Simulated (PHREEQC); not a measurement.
**Hard or scaling water (model solution)**

A solution holds 1e-05 mol/kgw CaSO4, 4.6e-07 mol/kgw CO2 and 7.1e-06 mol/kgw H4SiO4, at 25 °C. Closed to the air; pH follows from the charge balance.

Model: ion-association model, wateq4f.dat, run in PHREEQC.

Task: Give the saturation index SI = log(IAP/K) of Gypsum (CaSO4:2H2O), Quartz (SiO2), SiO2(a) (SiO2), Chalcedony (SiO2), before anything precipitates. Which could form?

Result: Gypsum -5.45; Quartz -1.17; SiO2(a) -2.44; Chalcedony -1.60. All of them are undersaturated. (pH 6.51.)

A positive SI says that a solid can form, not how fast.
